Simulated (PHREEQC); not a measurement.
Solution (20 °C): 0.0078 mol H3PO4, 0.00028 mol Na2HPO4 and 0.4 mol NaCl per kg of water. Closed to the air; pH follows from the charge balance.

Equilibrium calculation in PHREEQC: ion-association model, wateq4f.dat.

Each row changes one thing in this solution. Precipitation was switched off in this run.

| case | pH | ionic strength (mol/kgw) | H2PO4- (mol/kgw) | HPO4-2 (mol/kgw) | NaHPO4- (mol/kgw) | SI of Halite (NaCl) |
|---|---|---|---|---|---|---|
| as made | 2.38 | 0.406 | 0.00591 | 2.60e-7 | 4.82e-8 | -2.69 |
| Na2HPO4 left out | 2.36 | 0.406 | 0.00562 | 2.35e-7 | 4.36e-8 | -2.69 |
| 0.022 mol/kgw Na2CO3 added | ? | 0.447 | 2.46e-5 | 0.00671 | 0.00132 | -2.66 |
| 0.0094 mol/kgw Fe2(SO4)3 added | 2.33 | 0.463 | ? | 4.05e-9 | 7.11e-10 | -2.71 |
| 0.17 mol/kgw (NH4)2HPO4 added | 7.52 | 0.856 | 0.0190 | 0.139 | 0.0199 | -2.75 |
| H3PO4 replaced by K3PO4 at the same molality | 11.60 | 0.438 | 5.01e-8 | 0.00366 | ? | -2.70 |
| temperature from 20 to 45 °C | 2.42 | 0.406 | ? | 3.15e-7 | 5.51e-8 | -2.76 |
| diluted 100-fold with water | 4.16 | 0.00408 | 8.00e-5 | 8.44e-8 | 5.03e-10 | -6.43 |
| H3PO4 from 0.0078 to 0.0039 mol/kgw | 2.65 | 0.404 | 0.00348 | 2.80e-7 | 5.20e-8 | -2.69 |

Question: Complete the blanks.

Answer: 
- 0.022 mol/kgw Na2CO3 added, pH: 9.16
- 0.0094 mol/kgw Fe2(SO4)3 added, H2PO4- (mol/kgw): 9.96e-5
- H3PO4 replaced by K3PO4 at the same molality, NaHPO4- (mol/kgw): 0.000662
- temperature from 20 to 45 °C, H2PO4- (mol/kgw): 0.00558

The ionic strength passes 0.7 mol/kgw, the rough limit of the ion-association models, in 0.17 mol/kgw (NH4)2HPO4 added. Species that the database lacks are ignored. Some of these states are supersaturated (in Strengite, Jarosite-Na, for instance). H3PO4, which wateq4f.dat lacks, is added to it with the constant of phreeqc.dat. Away from 25 °C the constants follow the database's enthalpies or fits; those with neither stay at their 25 °C values.
